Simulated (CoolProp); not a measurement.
A single-stage vapour-compression cycle with the fluid: evaporating at 214.15 K (dew point), condensing at 253.15 K (bubble point), superheat 0 K, subcooling 0 K, compressor efficiency 0.85, no pressure losses. The same conditions are run with several fluids, on thermodynamics alone (safety and materials aside).

The numbers come from the reference Helmholtz-energy equation of state of each fluid (R13: Platzer 1990; carbonyl sulfide: Lemmon 2006; chlorine: Thol 2021; CHF3 (R23): Penoncello 2003; hydrogen sulfide: Lemmon 2006; R410A: Lemmon 2003) in CoolProp. The equations of Platzer and Polt are older, rougher fits. Blends and air are pseudo-pure fits.

Task: Rank R13, carbonyl sulfide, chlorine, CHF3 (R23), hydrogen sulfide, R410A by cooling COP, highest first.

Result: carbonyl sulfide (3.99), R410A (3.96), hydrogen sulfide (3.92), chlorine (3.89), CHF3 (R23) (3.71), R13 (3.68)

| fluid | pressure ratio | discharge temperature (K) | refrigerating effect (kJ/kg) | volumetric capacity (kJ/m³) |
|---|---|---|---|---|
| R13 | 3.91 | 272.9 | 98.6 | 1850 |
| carbonyl sulfide | 5.17 | 319.0 | 268 | 610 |
| chlorine | 6.21 | 358.8 | 264 | 308 |
| CHF3 (R23) | 4.28 | 290.7 | 165 | 2330 |
| hydrogen sulfide | 5.05 | 337.0 | 466 | 990 |
| R410A | 5.93 | 295.2 | 225 | 642 |
